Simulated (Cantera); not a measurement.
Source: NASA polynomial tables (part measured, part estimated), evaluated in Cantera. Values are per mole of reaction as written; species without (g) are pure solids or liquids, kept so even where they would boil at 1 bar. NbO: taken at fixed stoichiometry.

N2O(g) + NbO2 → NbO + 2 NO(g), with ΔH° = 476.2 kJ and ΔS° = 193.1 J/K at 300 K.

Problem. How far is the shortcut ΔG° ≈ ΔH°(300 K) − T·ΔS°(300 K) from the full temperature-dependent value at 1448, 1548, 1648, 1748, 1848, 1948, 2048, 2148, 2248, 2348 K?

Solution. 
```
T (K)  shortcut (kJ)  full (kJ)  difference (kJ)  difference in log10 K  condensed phases
-----  -------------  ---------  ---------------  ---------------------  ----------------
1448           196.7      207.5            -10.8                   0.39   NbO2(s), NbO(s)
1548           177.4      190.4            -13.0                   0.44   NbO2(s), NbO(s)
1648           158.1      173.4            -15.3                   0.49   NbO2(s), NbO(s)
1748           138.8      156.5            -17.7                   0.53   NbO2(s), NbO(s)
1848           119.5      139.7            -20.2                   0.57   NbO2(s), NbO(s)
1948           100.2      122.9            -22.7                   0.61   NbO2(s), NbO(s)
2048            80.9      106.2            -25.3                   0.65   NbO2(s), NbO(s)
2148            61.6       89.5            -27.9                   0.68   NbO2(s), NbO(s)
2248            42.3       74.5            -32.2                   0.75   NbO2(l), NbO(l)
2348            23.0       58.3            -35.4                   0.79   NbO2(l), NbO(l)
```
The shortcut ignores heat capacities and the phase changes listed.
